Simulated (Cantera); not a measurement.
**Reactions in the system H-N-O-V**

Source: NASA polynomial tables (part measured, part estimated), evaluated in Cantera. Values are per mole of reaction as written; species without (g) are pure solids or liquids, kept so even where they would boil at 1 bar. VO: taken at fixed stoichiometry.

6 VO + 3 OH(g) + N(g) → NH3(g) + 3 V2O3

```tsv
T (K)	ΔH° (kJ)	ΔS° (J/K)	ΔG° (kJ)	log10 K	condensed phases
1948	-1712.0	-467.0	-802.2	21.51	VO(s), V2O3(s)
1973	-1712.0	-467.0	-790.5	20.93	VO(s), V2O3(s)
1998	-1712.0	-467.0	-778.9	20.36	VO(s), V2O3(s)
2023	-1712.0	-467.0	-767.2	19.81	VO(s), V2O3(s)
2048	-1712.0	-467.0	-755.5	19.27	VO(s), V2O3(s)
2073	-2037.4	-624.8	-742.3	18.70	VO(l), V2O3(s)
2098	-2035.2	-623.7	-726.7	18.09	VO(l), V2O3(s)
2123	-2033.0	-622.7	-711.1	17.50	VO(l), V2O3(s)
```

H2O(g) + VO → 2 H(g) + VO2(g)

| T (K) | ΔH° (kJ) | ΔS° (J/K) | ΔG° (kJ) | log10 K | condensed phases |
|---|---|---|---|---|---|
| 1948 | 863.1 | 260.7 | 355.2 | -9.53 | VO(s) |
| 1973 | 862.4 | 260.4 | 348.7 | -9.23 | VO(s) |
| 1998 | 861.7 | 260.0 | 342.2 | -8.95 | VO(s) |
| 2023 | 861.0 | 259.7 | 335.7 | -8.67 | VO(s) |
| 2048 | 860.3 | 259.3 | 329.2 | -8.40 | VO(s) |
| 2073 | 805.3 | 232.7 | 323.0 | -8.14 | VO(l) |
| 2098 | 804.9 | 232.5 | 317.2 | -7.90 | VO(l) |
| 2123 | 804.5 | 232.3 | 311.4 | -7.66 | VO(l) |
